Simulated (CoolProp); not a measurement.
R1234ze(E) at 305.05 K and 0.222 MPa is throttled through a valve to 0.112 MPa with no heat exchange. Each further row changes one setting.

The numbers come from the reference Helmholtz-energy equation of state, Thol 2016 in CoolProp.

```
case                        temperature change (K)  final density (kg/m³)
--------------------------  ----------------------  ---------------------
as stated                                        …                      …
outlet pressure 0.0336 MPa                       …                      …
outlet pressure 0.146 MPa                        …                      …
```

Task: Some entries are withheld; supply them.

Result: 
- as stated, temperature change (K): -2.1
- as stated, final density (kg/m³): 5.20
- outlet pressure 0.0336 MPa, temperature change (K): -3.6
- outlet pressure 0.0336 MPa, final density (kg/m³): 1.54
- outlet pressure 0.146 MPa, temperature change (K): -1.5
- outlet pressure 0.146 MPa, final density (kg/m³): 6.82
